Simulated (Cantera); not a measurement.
An adiabatic, constant-pressure homogeneous reactor starts with C₂H₄ : O₂ : N₂ = 1 : 9.09 : 34.2 (molar parts), equivalence ratio 0.33, at 1800 K and 5.00 bar.

Model: GRI-Mech 3.0 (53 species, 325 reactions), integrated in Cantera. GRI-Mech 3.0 was tuned for natural gas; its chemistry of ethylene as a main component is partial and can be far from experiment.

One state of this run: T (K) = 2488; x C₂H₄ = <1e-12; x O₂ = 0.127; x CO₂ = 0.0431; x CH₂O = 1.12e-12; x H = 0.000185. x: mole fraction; the columns are a selection and need not sum to one.

Task: Which value of t (s) does it belong to?
A. 0.000612
B. 3.82e-5
C. 0.0247
D. 0.00154

Result: C, 0.0247
